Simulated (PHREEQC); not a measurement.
0.085 mol of Quartz (SiO2) reacts with 1 kg of water at 80 °C by the database's rate law, with 7.4 m² per mol, salt factor 1. O2 is buffered at 0.21 atm. CO2 is held at log p = -0.5 (atm). Precipitation was switched off in this run.

All values are PHREEQC results (ion-association model, phreeqc.dat), not measurements.

Q: Predict dissolved Si (mol/kgw), SI of Quartz at time (s) = 3170000, 7960000, 2.00e7, 3.17e7, 2.00e8.

A: 
```json
[
 {"time (s)": "3170000", "dissolved Si (mol/kgw)": "1.14e-5", "SI of Quartz": "-1.65"},
 {"time (s)": "7960000", "dissolved Si (mol/kgw)": "2.82e-5", "SI of Quartz": "-1.25"},
 {"time (s)": "2.00e7", "dissolved Si (mol/kgw)": "6.79e-5", "SI of Quartz": "-0.87"},
 {"time (s)": "3.17e7", "dissolved Si (mol/kgw)": "0.000103", "SI of Quartz": "-0.69"},
 {"time (s)": "2.00e8", "dissolved Si (mol/kgw)": "0.000386", "SI of Quartz": "-0.12"}
]
```

Constants without temperature data keep their 25 °C values here.
